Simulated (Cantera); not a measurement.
Reactions in the system Cl-O-Ti

Source: NASA polynomial tables (part measured, part estimated), evaluated in Cantera. Values are per mole of reaction as written; species without (g) are pure solids or liquids, kept so even where they would boil at 1 bar. TiO: taken at fixed stoichiometry.

6 Cl(g) + 5 TiO ⇌ Ti3O5 + 2 TiCl3(g)

```
T (K)  ΔH° (kJ)  ΔS° (J/K)  ΔG° (kJ)  log10 K
-----  --------  ---------  --------  -------
648     -1548.8     -393.5   -1293.8   104.29
723     -1551.7     -397.8   -1264.2    91.33
798     -1554.8     -401.8   -1234.2    80.78
873     -1558.1     -405.7   -1203.9    72.03
948     -1561.5     -409.5   -1173.3    64.65
1023    -1565.2     -413.2   -1142.5    58.33
1098    -1569.0     -416.9   -1111.3    52.87
```

Ti3O5 ⇌ 3 TiO(g) + O2(g)

```json
[
 {"T (K)": "648", "ΔH° (kJ)": "2592.8", "ΔS° (J/K)": "711.2", "ΔG° (kJ)": "2132.0", "log10 K": "-171.85"},
 {"T (K)": "723", "ΔH° (kJ)": "2589.0", "ΔS° (J/K)": "705.7", "ΔG° (kJ)": "2078.8", "log10 K": "-150.19"},
 {"T (K)": "798", "ΔH° (kJ)": "2585.1", "ΔS° (J/K)": "700.5", "ΔG° (kJ)": "2026.1", "log10 K": "-132.62"},
 {"T (K)": "873", "ΔH° (kJ)": "2581.0", "ΔS° (J/K)": "695.6", "ΔG° (kJ)": "1973.8", "log10 K": "-118.09"},
 {"T (K)": "948", "ΔH° (kJ)": "2576.6", "ΔS° (J/K)": "690.8", "ΔG° (kJ)": "1921.8", "log10 K": "-105.89"},
 {"T (K)": "1023", "ΔH° (kJ)": "2572.1", "ΔS° (J/K)": "686.2", "ΔG° (kJ)": "1870.1", "log10 K": "-95.49"},
 {"T (K)": "1098", "ΔH° (kJ)": "2567.3", "ΔS° (J/K)": "681.7", "ΔG° (kJ)": "1818.8", "log10 K": "-86.52"}
]
```
